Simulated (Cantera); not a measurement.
A freely propagating, adiabatic, planar premixed flame of C₂H₆ : O₂ : N₂ = 1 : 3.89 : 10.1 (molar parts), equivalence ratio 0.90, unburnt at 525 K and 920000 Pa; mixture-averaged transport, grid criteria slope 0.08 and curve 0.16, no radiation.

Model: GRI-Mech 3.0 (53 species, 325 reactions), integrated in Cantera. Burning velocities carry a grid error of a few per cent, more on coarse grids.

x: mole fraction of selected species; z is measured from the peak of heat release.

```csv
z (mm),T (K),u (m/s),x C₂H₆,x O₂,x CH₂O,x H₂O,x CH₂CO,x HCO
-0.104,525,1.04,0.0666,0.259,3.41e-7,9.49e-5,3.04e-8,<1e-8
-0.0691,528,1.04,0.0665,0.259,3.17e-6,0.000599,3.33e-7,<1e-8
-0.0518,536,1.06,0.0663,0.257,1.63e-5,0.00214,2.02e-6,<1e-8
-0.0346,598,1.19,0.0646,0.250,0.000171,0.0114,2.93e-5,<1e-8
-0.0173,1018,2.09,0.0472,0.206,0.00178,0.0583,0.000477,2.75e-7
-0.00864,1496,3.14,0.0205,0.154,0.00275,0.104,0.00139,1.80e-5
0,1963,4.19,0.00136,0.0972,0.00109,0.146,0.00160,7.73e-5
0.00864,2193,4.68,4.44e-6,0.0644,0.000148,0.164,0.000363,2.48e-5
0.0173,2292,4.87,<1e-8,0.0512,1.08e-5,0.168,3.24e-5,2.35e-6
0.0346,2409,5.07,<1e-8,?,?,0.172,?,?
0.0691,2526,5.27,<1e-8,?,<1e-8,0.177,<1e-8,?
0.138,2606,5.41,<1e-8,0.0321,<1e-8,0.181,<1e-8,2.56e-8
0.277,2637,5.46,<1e-8,0.0305,<1e-8,0.183,<1e-8,1.75e-8
```

### Question
Complete the blanks.

### Answer

- 0.0346, x O₂: 0.0419
- 0.0346, x CH₂O: 4.84e-8
- 0.0346, x CH₂CO: 1.72e-7
- 0.0346, x HCO: 1.49e-7
- 0.0691, x O₂: 0.0359
- 0.0691, x HCO: 5.69e-8
